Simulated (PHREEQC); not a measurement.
LiOH is added in steps, without added water, to 1 kg of water holding 0.0056 mol/kgw H2SO4, 0.0019 mol/kgw MnSO4 and 0.001 mol/kgw MgSO4, at 25 °C. The system is closed to oxygen. CO2 from the air is kept out. Solids allowed: Brucite, Pyrochroite, Epsomite. Others were left out.

Base run: PHREEQC, ion-association model, wateq4f.dat. Each further column changes one thing. The table gives Mn+2 (mol/kgw).

```
LiOH added (mol)      base  MgSO4 left out  MgSO4 replaced by MgCl2 at the same molality  MnSO4 from 0.0019 to 0.00209 mol/kgw  no solid may form
----------------  --------  --------------  --------------------------------------------  ------------------------------------  -----------------
0                  0.00144         0.00146                                       0.00148                               0.00158            0.00144
0.00435            0.00141         0.00142                                       0.00145                               0.00154            0.00141
0.007975           0.00137               ?                                       0.00141                               0.00151            0.00137
0.01232           0.000938               ?                                      0.000967                               0.00107           0.000910
0.01667            4.30e-6         1.34e-7                                       4.43e-6                               6.55e-6                  ?
0.02102            2.48e-8               ?                                       2.45e-8                                     ?           0.000145
0.02465            7.18e-9         4.47e-9                                       7.10e-9                               7.96e-9            9.24e-5
0.029              3.06e-9         2.23e-9                                       3.03e-9                               3.27e-9            5.69e-5
```

Problem. Some entries are withheld; supply them.

Solution. 
- 0.007975, MgSO4 left out: 0.00139
- 0.01232, MgSO4 left out: 0.000948
- 0.01667, no solid may form: 0.000287
- 0.02102, MgSO4 left out: 1.10e-8
- 0.02102, MnSO4 from 0.0019 to 0.00209 mol/kgw: 3.03e-8

 In at least one series the solution becomes supersaturated in solids that the run did not let form, among them Brucite, Pyrochroite. Solids allowed in the column 'MgSO4 left out': Pyrochroite.
